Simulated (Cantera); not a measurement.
Feed: 1 mol CH₃OH, 1.6 mol NH₃, 1.6 mol H₂, held at 1625 °C and 9900 Pa.

Equilibrium computed with Cantera from the NASA thermochemical tables; the gas is ideal and each condensed phase is pure. Candidate condensed phases: C, C₆H₆, C₇H₈, C₈H₁₈, H₂O; 136 gas species. The numbers say what is thermodynamically allowed, not how fast it happens.

Base state: H₂ 0.767, CO 0.128, N₂ 0.102, H 0.00218, H₂O 6.96e-5, HCN 6.80e-5 (mole fractions); condensed: gas only.

Task: What changes in the equilibrium state with this change: temperature from 1625 °C to 1875 °C?

Result: 
| species | before | after |
|---|---|---|
| H₂ | 0.767 | 0.759 |
| CO | 0.128 | 0.127 |
| N₂ | 0.102 | 0.102 |
| H | 0.00218 | 0.0116 |
| HCN | 6.80e-5 | 6.62e-5 |
| H₂O | 6.96e-5 | 6.91e-5 |

Task: What changes in the equilibrium state with this change: temperature from 1625 °C to 1850 °C?

Result: 
```
species   before    after
-------  -------  -------
H₂         0.767    0.760
CO         0.128    0.128
N₂         0.102    0.102
H        0.00218  0.00995
HCN      6.80e-5  6.65e-5
H₂O      6.96e-5  6.92e-5
```
